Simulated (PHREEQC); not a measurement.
Dissolve 150 mmol/kgw H2SO4 and 88 mmol/kgw SrCl2 at 25 °C. Closed to the air; pH follows from the charge balance.

Computed with PHREEQC (ion-association model, phreeqc.dat).

| quantity | before | after |
|---|---|---|
| pH | 0.83 | 6.94 |
| ionic strength (mol/kgw) | 0.428 | 0.264 |
| Sr+2 (mol/kgw) | 0.0701 | 0.0880 |

Task: What was changed between the two runs?
(A) diluted 100-fold with water
(B) H2SO4 left out
(C) 0.0034 mol/kgw KCl added
(D) temperature from 25 to 75 °C
(E) diluted 5-fold with water

Result: B, H2SO4 left out

This is a speciation only: nothing precipitates in the calculation. Some of these states are supersaturated (in Celestite, for instance).
